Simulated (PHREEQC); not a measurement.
A made-up water analysis in mmol/kgw, 25 °C, pH 7.91: Na 484; K 7.71; Ca 31.2; Mg 45.2; Cl 620; S(6) 26.5; Alkalinity (meq/kgw) 0.0553; Mn(2) 1.51; Sr 0.688; Fe(2) 0.475.

Valence states are taken as typed.

The numbers come from PHREEQC with the ion-association model, phreeqc.dat.

No solid was allowed to form.

Predict the activity of water, charge-balance error, density.

activity of water 0.980; charge-balance error -1.8 %; density 1.025 g/cm³.

In which forms is K present?

K+ 99 %, KSO4- 1.4 % of the K.

Examples of supersaturated solids here: Rhodochrosite, Celestite. Others may be too. The ionic strength is past about 0.7 mol/kgw, beyond the range of this activity model, so the values are rough. Complexes and solids missing from the database can't appear.
